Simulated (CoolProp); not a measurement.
Vapour-liquid equilibrium of R125 (1) + CF3OCH3 (HFE-143m) (2) at 255.4 K; x and y are mole fractions of (1).

Computed with CoolProp (multi-fluid Helmholtz-energy mixture model, Lemmon 2005 and Akasaka 2012; pair parameters Bell 2016).

| x | bubble pressure (MPa) | y at the bubble point | dew pressure at overall composition x (MPa) | liquid density (mol/L) |
|---|---|---|---|---|
| 0.05 | 0.1401 | 0.115 | 0.1341 | 12.18 |
| 0.15 | 0.1614 | 0.307 | 0.1435 | 12.14 |
| 0.25 | 0.1837 | 0.459 | 0.1544 | 12.09 |
| 0.35 | 0.2068 | 0.581 | 0.1671 | 12.04 |
| 0.45 | 0.2305 | 0.680 | 0.1822 | 11.99 |
| 0.55 | 0.2547 | 0.761 | 0.2004 | 11.94 |
| 0.65 | 0.2791 | 0.829 | 0.2228 | 11.88 |
| 0.75 | 0.3038 | 0.887 | 0.2510 | 11.82 |
| 0.85 | 0.3287 | 0.937 | 0.2875 | 11.75 |
| 0.95 | 0.3539 | 0.980 | 0.3361 | 11.68 |

No azeotrope shows between x = 0.05 and 0.95.

The pair parameters rest on a limited set of measurements; away from them the model extrapolates.
